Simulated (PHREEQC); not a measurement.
Part of a PHREEQC output (ion-association model, phreeqc.dat) (species under 1e-09 mol/kgw left out):

```
Initial solution 1.

-----------------------------Solution composition------------------------------

	Elements           Molality       Moles

	B                 1.700e-03   1.700e-03
	C(4)              2.100e-04   2.100e-04
	Na                1.442e-02   1.442e-02

----------------------------Description of solution----------------------------

                                       pH  =  12.031      Charge balance
                                       pe  =   4.000
    Specific Conductance (µS/cm,  25°C)  = 2924
                        Density (g/cm³)  =   0.99777
                               Volume (L)  =   1.00290
                        Activity of water  =   1.000
                 Ionic strength (mol/kgw)  =   1.457e-02
                       Mass of water (kg)  =   1.000e+00
                 Total alkalinity (eq/kg)  =   1.442e-02
                       Total CO2 (mol/kg)  =   2.100e-04
                       Temperature (°C)  =  25.00
                  Electrical balance (eq)  =  -9.315e-16
 Percent error, 100*(Cat-|An|)/(Cat+|An|)  =  -0.00
                               Iterations  =  10
                                  Total H  = 1.110281e+02
                                  Total O  = 5.552425e+01

----------------------------Distribution of species----------------------------

                                               Log       Log       Log    mole V
   Species          Molality    Activity  Molality  Activity     Gamma  cm³/mol

   OH-             1.230e-02   1.086e-02    -1.910    -1.964    -0.054     -4.01
   H2O             5.551e+01   9.995e-01     1.744    -0.000     0.000     18.07
B             1.700e-03
   H2BO3-          1.698e-03   1.504e-03    -2.770    -2.823    -0.053     (0)
   H3BO3           2.425e-06   2.433e-06    -5.615    -5.614     0.001     39.23
C(4)          2.100e-04
   CO3-2           1.776e-04   1.113e-04    -3.751    -3.953    -0.203     -4.93
   NaCO3-          2.990e-05   2.648e-05    -4.524    -4.577    -0.053     -0.88
   HCO3-           2.484e-06   2.211e-06    -5.605    -5.655    -0.051     24.80
   NaHCO3          1.582e-08   1.588e-08    -7.801    -7.799     0.001      1.80
Na            1.442e-02
   Na+             1.439e-02   1.277e-02    -1.842    -1.894    -0.052     -1.35
   NaCO3-          2.990e-05   2.648e-05    -4.524    -4.577    -0.053     -0.88
   NaHCO3          1.582e-08   1.588e-08    -7.801    -7.799     0.001      1.80

------------------------------Saturation indices-------------------------------

  Phase               SI** log IAP   log K(298 K,   1 atm)

  CO2(g)           -9.87    -11.33   -1.47  CO2
  H2(g)           -32.11    -35.21   -3.10  H2
  H2O(g)           -1.50     -0.00    1.50  H2O
  O2(g)           -19.06    -21.96   -2.89  O2

**For a gas, SI = log10(fugacity). Fugacity = pressure * phi / 1 atm.
  For ideal gases, phi = 1.
```

Q: What share of the C does its main species hold, and what mean charge does dissolved C carry?

A: CO3-2 holds 85 % of the C; over all its species the charge per C is -1.85.

This is a speciation only: nothing precipitates in the calculation. Rows of some solids may be left out of the saturation table. The pe isn't typed and stays at its default of 4, so the indices of metals, sulfur and redox gases mean little. The printed conductance leaves out ions that have no diffusion coefficient in the database.
